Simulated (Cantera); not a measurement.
Feed: 1 mol CH₃SiCl₃, a varied amount of C₃H₈, 3.6 mol H₂, equilibrated at 0.740 bar.

Points: T (K) = 1125, 1225, 1325, 1425, 1525, 1625, 1725, 1825, 1925, 2025, 2125; n(C3H8) (mol) = 0.021, 0.03, 0.044, 0.064, 0.093, 0.14, 0.2, 0.28, 0.41, 0.6, 0.87.

Cantera's Mixture.equilibrate('TP', solver="vcs", rtol=1e-11, max_steps=5000) on the NASA tables stopped like this:

```
ERROR: FAILURE its = 5001!

*******************************************************************************
CanteraError thrown by MultiPhase::equilibrate:
VCS solver failed. Return code: -1
*******************************************************************************
```

Q: What got this run through?

A: Several could match; the one computed here: The failure is numerical, not chemical. The same input converged with solver="gibbs", rtol=1e-10, max_steps=50000, and the result passed a check of the equilibrium conditions:
```
   1125      0.021  C(gr) + SiC(b)
   1125       0.03  C(gr) + SiC(b)
   1125      0.044  C(gr) + SiC(b)
   1125      0.064  C(gr) + SiC(b)
   1125      0.093  C(gr) + SiC(b)
   1125       0.14  C(gr) + SiC(b)
   1125        0.2  C(gr) + SiC(b)
   1125       0.28  C(gr) + SiC(b)
   1125       0.41  C(gr) + SiC(b)
   1125        0.6  C(gr) + SiC(b)
   1125       0.87  C(gr) + SiC(b)
   1225      0.021  C(gr) + SiC(b)
   1225       0.03  C(gr) + SiC(b)
   1225      0.044  C(gr) + SiC(b)
   1225      0.064  C(gr) + SiC(b)
   1225      0.093  C(gr) + SiC(b)
   1225       0.14  C(gr) + SiC(b)
   1225        0.2  C(gr) + SiC(b)
   1225       0.28  C(gr) + SiC(b)
   1225       0.41  C(gr) + SiC(b)
   1225        0.6  C(gr) + SiC(b)
   1225       0.87  C(gr) + SiC(b)
   1325      0.021  C(gr) + SiC(b)
   1325       0.03  C(gr) + SiC(b)
   1325      0.044  C(gr) + SiC(b)
   1325      0.064  C(gr) + SiC(b)
   1325      0.093  C(gr) + SiC(b)
   1325       0.14  C(gr) + SiC(b)
   1325        0.2  C(gr) + SiC(b)
   1325       0.28  C(gr) + SiC(b)
   1325       0.41  C(gr) + SiC(b)
   1325        0.6  C(gr) + SiC(b)
   1325       0.87  C(gr) + SiC(b)
   1425      0.021  C(gr) + SiC(b)
   1425       0.03  C(gr) + SiC(b)
   1425      0.044  C(gr) + SiC(b)
   1425      0.064  C(gr) + SiC(b)
   1425      0.093  C(gr) + SiC(b)
   1425       0.14  C(gr) + SiC(b)
   1425        0.2  C(gr) + SiC(b)
   1425       0.28  C(gr) + SiC(b)
   1425       0.41  C(gr) + SiC(b)
   1425        0.6  C(gr) + SiC(b)
   1425       0.87  C(gr) + SiC(b)
   1525      0.021  C(gr) + SiC(b)
   1525       0.03  C(gr) + SiC(b)
   1525      0.044  C(gr) + SiC(b)
   1525      0.064  C(gr) + SiC(b)
   1525      0.093  C(gr) + SiC(b)
   1525       0.14  C(gr) + SiC(b)
   1525        0.2  C(gr) + SiC(b)
   1525       0.28  C(gr) + SiC(b)
   1525       0.41  C(gr) + SiC(b)
   1525        0.6  C(gr) + SiC(b)
   1525       0.87  C(gr) + SiC(b)
   1625      0.021  C(gr) + SiC(b)
   1625       0.03  C(gr) + SiC(b)
   1625      0.044  C(gr) + SiC(b)
   1625      0.064  C(gr) + SiC(b)
   1625      0.093  C(gr) + SiC(b)
   1625       0.14  C(gr) + SiC(b)
   1625        0.2  C(gr) + SiC(b)
   1625       0.28  C(gr) + SiC(b)
   1625       0.41  C(gr) + SiC(b)
   1625        0.6  C(gr) + SiC(b)
   1625       0.87  C(gr) + SiC(b)
   1725      0.021  C(gr) + SiC(b)
   1725       0.03  C(gr) + SiC(b)
   1725      0.044  C(gr) + SiC(b)
   1725      0.064  C(gr) + SiC(b)
   1725      0.093  C(gr) + SiC(b)
   1725       0.14  C(gr) + SiC(b)
   1725        0.2  C(gr) + SiC(b)
   1725       0.28  C(gr) + SiC(b)
   1725       0.41  C(gr) + SiC(b)
   1725        0.6  C(gr) + SiC(b)
   1725       0.87  C(gr) + SiC(b)
   1825      0.021  C(gr) + SiC(b)
   1825       0.03  C(gr) + SiC(b)
   1825      0.044  C(gr) + SiC(b)
   1825      0.064  C(gr) + SiC(b)
   1825      0.093  C(gr) + SiC(b)
   1825       0.14  C(gr) + SiC(b)
   1825        0.2  C(gr) + SiC(b)
   1825       0.28  C(gr) + SiC(b)
   1825       0.41  C(gr) + SiC(b)
   1825        0.6  C(gr) + SiC(b)
   1825       0.87  C(gr) + SiC(b)
   1925      0.021  C(gr) + SiC(b)
   1925       0.03  C(gr) + SiC(b)
   1925      0.044  C(gr) + SiC(b)
   1925      0.064  C(gr) + SiC(b)
   1925      0.093  C(gr) + SiC(b)
   1925       0.14  C(gr) + SiC(b)
   1925        0.2  C(gr) + SiC(b)
   1925       0.28  C(gr) + SiC(b)
   1925       0.41  C(gr) + SiC(b)
   1925        0.6  C(gr) + SiC(b)
   1925       0.87  C(gr) + SiC(b)
   2025      0.021  C(gr) + SiC(b)
   2025       0.03  C(gr) + SiC(b)
   2025      0.044  C(gr) + SiC(b)
   2025      0.064  C(gr) + SiC(b)
   2025      0.093  C(gr) + SiC(b)
   2025       0.14  C(gr) + SiC(b)
   2025        0.2  C(gr) + SiC(b)
   2025       0.28  C(gr) + SiC(b)
   2025       0.41  C(gr) + SiC(b)
   2025        0.6  C(gr) + SiC(b)
   2025       0.87  C(gr) + SiC(b)
   2125      0.021  C(gr) + SiC(b)
   2125       0.03  C(gr) + SiC(b)
   2125      0.044  C(gr) + SiC(b)
   2125      0.064  C(gr) + SiC(b)
   2125      0.093  C(gr) + SiC(b)
   2125       0.14  C(gr) + SiC(b)
   2125        0.2  C(gr) + SiC(b)
   2125       0.28  C(gr) + SiC(b)
   2125       0.41  C(gr) + SiC(b)
   2125        0.6  C(gr) + SiC(b)
   2125       0.87  C(gr) + SiC(b)
```

The gas is ideal and each condensed phase is pure. The feed counts by its element totals alone. The tables' values for SiCl3 are old estimates.
